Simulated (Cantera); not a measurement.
A Cantera script and what it prints.

```python
import numpy as np
import cantera as ct

gas_names = """
    AL ALH ALO ALOH ALO2 ALO2H AL2 AL2O AL2O2 H HALO HO2 H2 H2O H2O2 Mg MgH MgO MgOH MgO2H2 Mg2 O OH O2
    O3
""".split()
cond_names = """
    AL(cr) AL(L) AL2O3(a) AL2O3(L) H2O(s) H2O(L) Mg(cr) Mg(L) MgAL2O4(s) MgAL2O4(L) MgO(s) MgO(L)
    MgO2H2(s)
""".split()


# ... load() reads the species with a 1 bar reference pressure and builds the phases ...
atoms = {
    'Al2O3': {'AL': 2, 'O': 3},
    'MgO': {'Mg': 1, 'O': 1},
    'H2O': {'H': 2, 'O': 1},
}
top_T = {}  # K; cautious upper limits of use, not melting points


# ... equilibrate(T, P, feed) seeds the gas with the atoms and calls Mixture.equilibrate('TP', solver="vcs", rtol=1e-11, max_steps=5000) ...
results = []
feed = {'Al2O3': 1, 'MgO': 1.6, 'H2O': 3.5}  # mol
P = 1800  # Pa
for T in [1700, 1750, 1800, 1850, 1900, 1950, 2000]:
    mix = equilibrate(T, P, feed)
    results.append((T, P, feed, dict(zip(mix.species_names, mix.species_moles))))
    x = sorted(zip(gas.X, gas.species_names), reverse=True)
    print(f"T = {T:g} K  P = {P:g} Pa  gas = {mix.phase_moles(0):.4g} mol")
    print("   x: " + "  ".join(f"{s} {v:.3e}" for v, s in x if v > 1e-05))
    print("   condensed (mol): " + ("  ".join(f"{mix.phase(i).name} {mix.phase_moles(i):.4g}"
          for i in range(1, mix.n_phases) if mix.phase_moles(i) > 1e-12) or "none"))
```

It prints:

```
T = 1700 K  P = 1800 Pa  gas = 3.507 mol
   x: H2O 9.937e-01  H2 3.693e-03  O2 1.624e-03  OH 9.280e-04  H 6.674e-05  O 1.343e-05
   condensed (mol): MgAL2O4(s) 1  MgO(s) 0.6
T = 1750 K  P = 1800 Pa  gas = 3.511 mol
   x: H2O 9.910e-01  H2 5.184e-03  O2 2.260e-03  OH 1.399e-03  H 1.248e-04  O 2.651e-05
   condensed (mol): MgAL2O4(s) 1  MgO(s) 0.6
T = 1800 K  P = 1800 Pa  gas = 3.515 mol
   x: H2O 9.874e-01  H2 7.137e-03  O2 3.085e-03  OH 2.060e-03  H 2.255e-04  O 5.038e-05
   condensed (mol): MgAL2O4(s) 1  MgO(s) 0.6
T = 1850 K  P = 1800 Pa  gas = 3.521 mol
   x: H2O 9.827e-01  H2 9.652e-03  O2 4.137e-03  OH 2.967e-03  H 3.945e-04  O 9.245e-05  MgO2H2 1.051e-05
   condensed (mol): MgAL2O4(s) 1  MgO(s) 0.6
T = 1900 K  P = 1800 Pa  gas = 3.528 mol
   x: H2O 9.767e-01  H2 1.284e-02  O2 5.457e-03  OH 4.189e-03  H 6.701e-04  O 1.643e-04  MgO2H2 1.649e-05
   condensed (mol): MgAL2O4(s) 1  MgO(s) 0.5999
T = 1950 K  P = 1800 Pa  gas = 3.538 mol
   x: H2O 9.689e-01  H2 1.680e-02  O2 7.088e-03  OH 5.801e-03  H 1.107e-03  O 2.833e-04  MgO2H2 2.523e-05
   condensed (mol): MgAL2O4(s) 1  MgO(s) 0.5999
T = 2000 K  P = 1800 Pa  gas = 3.551 mol
   x: H2O 9.591e-01  H2 2.165e-02  O2 9.073e-03  OH 7.890e-03  H 1.784e-03  O 4.751e-04  MgO2H2 3.768e-05  Mg 1.907e-05  MgOH 1.071e-05
   condensed (mol): MgAL2O4(s) 1  MgO(s) 0.5998
```

Method: chemical equilibrium by Gibbs-energy minimisation in Cantera with the NASA 1993 tables (ideal gas, pure condensed phases). Mutual solubility and eutectic melting of coexisting phases are not modelled. Condensed phases not in the tables: alloys, solid solutions and most ternary compounds.
